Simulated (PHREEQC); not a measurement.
## City or well water

Model water analysis in mg/L, 25 °C, pH 7.16, pe 1.7: Na 39.6; K 70.6; Ca 92.7; Mg 37.8; Cl 170; S(6) as SO4 217; Alkalinity as HCO3 97.4; Zn 16.8; Ba 0.62; Li 1.24; Sr 22.7.

Valence states are taken as typed.

Equilibrium calculation in PHREEQC: ion-association model, phreeqc.dat.

The ionic strength is 0.0161 mol/kgw and the specific conductance is 1200 µS/cm. The charge-balance error is 7.5 %.

| species | molality | activity | log γ |
|---|---|---|---|
| Cl- | 0.00480 | 0.00422 | -0.056 |
| Ca+2 | 0.00205 | 0.00126 | -0.212 |
| K+ | 0.00179 | 0.00158 | -0.056 |
| SO4-2 | 0.00174 | 0.00106 | -0.215 |
| Na+ | 0.00171 | 0.00151 | -0.054 |
| HCO3- | 0.00148 | 0.00131 | -0.053 |
| Mg+2 | 0.00134 | 0.000829 | -0.207 |
| CaSO4 | 0.000237 | 0.000237 | 0.002 |

No solid was allowed to form. Saturation is exceeded, for instance for Barite; the values hold only as long as no solid forms. Complexes and solids missing from the database can't appear.
